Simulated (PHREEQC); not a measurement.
PHREEQC input (ion-association model, wateq4f.dat):

```
SOLUTION 1
  temp 43
  units mmol/kgw
  pH 7 charge
  F 2.2
  Cl 101.8
  Fe(3) 30
  Cu(2) 5.9
  C(4) 1 CO2(g) -3.4
END
```

Output:

```
Initial solution 1.

-----------------------------Solution composition------------------------------

	Elements           Molality       Moles

	C(4)              8.571e-06   8.571e-06  Equilibrium with CO2(g)
	Cl                1.018e-01   1.018e-01
	Cu(2)             5.900e-03   5.900e-03
	F                 2.200e-03   2.200e-03
	Fe(3)             3.000e-02   3.000e-02

----------------------------Description of solution----------------------------

                                       pH  =   1.970      Charge balance
                                       pe  =   4.000
                        Activity of water  =   0.998
                 Ionic strength (mol/kgw)  =   1.491e-01
                       Mass of water (kg)  =   1.000e+00
                 Total alkalinity (eq/kg)  =  -6.220e-02
                       Total CO2 (mol/kg)  =   8.571e-06
                       Temperature (°C)  =  43.00
                  Electrical balance (eq)  =  -4.834e-13
 Percent error, 100*(Cat-|An|)/(Cat+|An|)  =  -0.00
                               Iterations  =  13
                                  Total H  = 1.110369e+02
                                  Total O  = 5.551737e+01

----------------------------Distribution of species----------------------------

                                               Log       Log       Log    mole V
   Species          Molality    Activity  Molality  Activity     Gamma  cm³/mol

   H+              1.332e-02   1.072e-02    -1.875    -1.970    -0.095      0.00
   OH-             4.463e-12   3.229e-12   -11.350   -11.491    -0.141     (0)
   H2O             5.551e+01   9.977e-01     1.744    -0.001     0.000     18.18
C(4)          8.571e-06
   CO2             8.570e-06   8.869e-06    -5.067    -5.052     0.015     (0)
   HCO3-           5.561e-10   4.215e-10    -9.255    -9.375    -0.120     (0)
   CuHCO3+         4.793e-10   3.609e-10    -9.319    -9.443    -0.123     (0)
   CuCO3           2.172e-14   2.248e-14   -13.663   -13.648     0.015     (0)
   CO3-2           7.422e-18   2.450e-18   -17.129   -17.611    -0.481     (0)
   Cu(CO3)2-2      2.157e-28   6.931e-29   -27.666   -28.159    -0.493     (0)
Cl            1.018e-01
   Cl-             8.967e-02   6.521e-02    -1.047    -1.186    -0.138     (0)
   FeCl+2          9.721e-03   3.099e-03    -2.012    -2.509    -0.496     (0)
   CuCl+           9.387e-04   6.885e-04    -3.027    -3.162    -0.135     (0)
   FeCl2+          7.001e-04   5.271e-04    -3.155    -3.278    -0.123     (0)
   CuCl2           2.799e-05   2.897e-05    -4.553    -4.538     0.015     (0)
   FeCl3           3.321e-06   3.437e-06    -5.479    -5.464     0.015     (0)
   CuCl3-          1.235e-08   9.056e-09    -7.908    -8.043    -0.135     (0)
   CuCl4-2         1.375e-11   4.385e-12   -10.862   -11.358    -0.496     (0)
Cu(2)         5.900e-03
   Cu+2            4.933e-03   1.708e-03    -2.307    -2.767    -0.461     (0)
   CuCl+           9.387e-04   6.885e-04    -3.027    -3.162    -0.135     (0)
   CuCl2           2.799e-05   2.897e-05    -4.553    -4.538     0.015     (0)
   CuF+            1.759e-08   1.325e-08    -7.755    -7.878    -0.123     (0)
   CuCl3-          1.235e-08   9.056e-09    -7.908    -8.043    -0.135     (0)
   CuOH+           2.169e-09   1.591e-09    -8.664    -8.798    -0.135     (0)
   CuHCO3+         4.793e-10   3.609e-10    -9.319    -9.443    -0.123     (0)
   Cu2(OH)2+2      1.859e-11   5.972e-12   -10.731   -11.224    -0.493     (0)
   CuCl4-2         1.375e-11   4.385e-12   -10.862   -11.358    -0.496     (0)
   Cu(OH)2         2.990e-13   3.094e-13   -12.524   -12.509     0.015     (0)
   CuCO3           2.172e-14   2.248e-14   -13.663   -13.648     0.015     (0)
   Cu(OH)3-        2.305e-24   1.736e-24   -23.637   -23.761    -0.123     (0)
   Cu(CO3)2-2      2.157e-28   6.931e-29   -27.666   -28.159    -0.493     (0)
   Cu(OH)4-2       1.003e-34   3.224e-35   -33.999   -34.492    -0.493     (0)
F             2.200e-03
   FeF+2           2.159e-03   6.883e-04    -2.666    -3.162    -0.496     (0)
   FeF2+           1.627e-05   1.223e-05    -4.789    -4.913    -0.124     (0)
   HF              7.920e-06   8.197e-06    -5.101    -5.086     0.015     (0)
   F-              5.040e-07   3.647e-07    -6.298    -6.438    -0.141     (0)
   CuF+            1.759e-08   1.325e-08    -7.755    -7.878    -0.123     (0)
   FeF3            7.234e-09   7.486e-09    -8.141    -8.126     0.015     (0)
   H2F2            8.649e-11   8.951e-11   -10.063   -10.048     0.015     (0)
   HF2-            1.755e-11   1.270e-11   -10.756   -10.896    -0.141     (0)
Fe(3)         3.000e-02
   FeCl+2          9.721e-03   3.099e-03    -2.012    -2.509    -0.496     (0)
   Fe+3            6.524e-03   9.188e-04    -2.185    -3.037    -0.851     (0)
   FeOH+2          4.706e-03   1.500e-03    -2.327    -2.824    -0.496     (0)
   Fe2(OH)2+4      2.818e-03   3.004e-05    -2.550    -4.522    -1.972     (0)
   FeF+2           2.159e-03   6.883e-04    -2.666    -3.162    -0.496     (0)
   FeCl2+          7.001e-04   5.271e-04    -3.155    -3.278    -0.123     (0)
   Fe3(OH)4+5      1.393e-04   1.154e-07    -3.856    -6.938    -3.082     (0)
   Fe(OH)2+        1.162e-04   8.805e-05    -3.935    -4.055    -0.120     (0)
   FeF2+           1.627e-05   1.223e-05    -4.789    -4.913    -0.124     (0)
   FeCl3           3.321e-06   3.437e-06    -5.479    -5.464     0.015     (0)
   FeF3            7.234e-09   7.486e-09    -8.141    -8.126     0.015     (0)
   Fe(OH)3         2.139e-09   2.213e-09    -8.670    -8.655     0.015     (0)
   Fe(OH)4-        4.905e-16   3.718e-16   -15.309   -15.430    -0.120     (0)
H(0)          1.327e-15
   H2              6.634e-16   6.866e-16   -15.178   -15.163     0.015     (0)
O(0)          0.000e+00
   O2              0.000e+00   0.000e+00   -56.592   -56.577     0.015     (0)

------------------------------Saturation indices-------------------------------

  Phase               SI** log IAP   log K(316 K,   1 atm)

  Atacamite        -7.37     -0.81    6.56  Cu2(OH)3Cl
  Azurite         -21.64    -19.17    2.46  Cu3(OH)2(CO3)2
  CO2(g)           -3.40     -5.05   -1.65  CO2
  Cu(OH)2          -6.83      1.17    8.00  Cu(OH)2
  CuCO3           -10.75    -20.38   -9.63  CuCO3
  CuF2            -14.47    -15.64   -1.18  CuF2
  CuF2:2H2O       -10.94    -15.65   -4.70  CuF2:2H2O
  Fe(OH)2.7Cl.3     4.96      1.92   -3.04  Fe(OH)2.7Cl0.3
  Fe(OH)3(a)       -2.02      2.87    4.89  Fe(OH)3
  Goethite          4.48      2.87   -1.60  FeOOH
  H2(g)           -11.94    -15.16   -3.22  H2
  H2O(g)           -1.07     -0.00    1.07  H2O
  Hematite         11.04      5.74   -5.30  Fe2O3
  Maghemite        -0.64      5.74    6.39  Fe2O3
  Malachite       -13.33     -9.00    4.33  Cu2(OH)2CO3
  Melanothallite   -8.35     -5.14    3.22  CuCl2
  O2(g)           -53.58    -56.58   -3.00  O2
  Tenorite         -5.81      1.17    6.98  CuO

**For a gas, SI = log10(fugacity). Fugacity = pressure * phi / 1 atm.
  For ideal gases, phi = 1.
```

Precipitation was switched off in this run. Saturation is exceeded, for instance for Hematite (slow to form), Goethite (slow to form); the values hold only as long as no solid forms. At this temperature some constants are extrapolated from 25 °C, and those without enthalpy data are left unchanged. Fluoro complexes past AlF4- and FeF3 are missing from the database. Rows of some solids may be left out of the saturation table. The pe isn't typed and stays at its default of 4, so the indices of metals, sulfur and redox gases mean little. Solids whose constants lack an enthalpy keep their 25 °C log K in the table.
